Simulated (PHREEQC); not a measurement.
PHREEQC input (ion-association model, phreeqc.dat):

```
SOLUTION 1
  temp 25
  pressure 100
  units mol/kgw
  pH 7 charge
  F 0.52
  K 0.26
END
```

Output (species under 1e-12 mol/kgw left out):

```
Initial solution 1.

-----------------------------Solution composition------------------------------

	Elements           Molality       Moles

	F                 5.200e-01   5.200e-01
	K                 2.600e-01   2.600e-01

----------------------------Description of solution----------------------------

                                       pH  =   2.970      Charge balance
                                       pe  =   4.000
    Specific Conductance (µS/cm,  25°C)  = 22058
                        Density (g/cm³)  =   1.01505
                               Volume (L)  =   1.00518
                        Activity of water  =   0.988
                 Ionic strength (mol/kgw)  =   2.614e-01
                       Mass of water (kg)  =   1.000e+00
                 Total alkalinity (eq/kg)  =  -2.600e-01
                       Temperature (°C)  =  25.00
                           Pressure (atm)  = 100.00
                  Electrical balance (eq)  =  -2.601e-09
 Percent error, 100*(Cat-|An|)/(Cat+|An|)  =  -0.00
                               Iterations  =   7
                                  Total H  = 1.112724e+02
                                  Total O  = 5.550622e+01

----------------------------Distribution of species----------------------------

                                               Log       Log       Log    mole V
   Species          Molality    Activity  Molality  Activity     Gamma  cm³/mol

   H+              1.358e-03   1.071e-03    -2.867    -2.970    -0.103      0.00
   OH-             1.482e-11   1.017e-11   -10.829   -10.993    -0.163     -3.02
   H2O             5.551e+01   9.884e-01     1.744    -0.005     0.000     17.99
F             5.200e-01
   F-              1.646e-01   1.130e-01    -0.784    -0.947    -0.163     -0.61
   HF              1.619e-01   1.719e-01    -0.791    -0.765     0.026     12.70
   HF2-            9.678e-02   7.143e-02    -1.014    -1.146    -0.132     22.54
K             2.600e-01
   K+              2.600e-01   1.801e-01    -0.585    -0.745    -0.160      9.71

------------------------------Saturation indices-------------------------------

  Phase               SI** log IAP   log K(298 K, 100 atm)

  H2(g)           -13.99    -17.14   -3.15  H2
  H2O(g)           -1.48     -0.01    1.47  H2O
  O2(g)           -55.25    -58.20   -2.95  O2

**For a gas, SI = log10(fugacity). Fugacity = pressure * phi / 1 atm.
  For ideal gases, phi = 1.
```

No solid was allowed to form. Under pressure, the constants of complexes without a molar volume in the database are unreliable. Rows of some solids may be left out of the saturation table. The pe isn't typed and stays at its default of 4, so the indices of metals, sulfur and redox gases mean little. The printed conductance leaves out ions that have no diffusion coefficient in the database. Solids without a molar volume get a wrong pressure term in the table.
